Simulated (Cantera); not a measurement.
Input: 1 mol CO, 0.17 mol NH₃, 1.5 mol H₂, at 1550 K.

Equilibrium computed with Cantera from the NASA thermochemical tables; the gas is ideal and each condensed phase is pure. Candidate condensed phases: C, C₆H₆, C₇H₈, C₈H₁₈, H₂O; 136 gas species. The numbers say what is thermodynamically allowed, not how fast it happens.

At 0.000100 bar, list the 4 most abundant gas species with their mole fractions, and the condensed phases.

H₂ 0.616, CO 0.352, N₂ 0.0299, H 0.00247. Condensed: gas only.
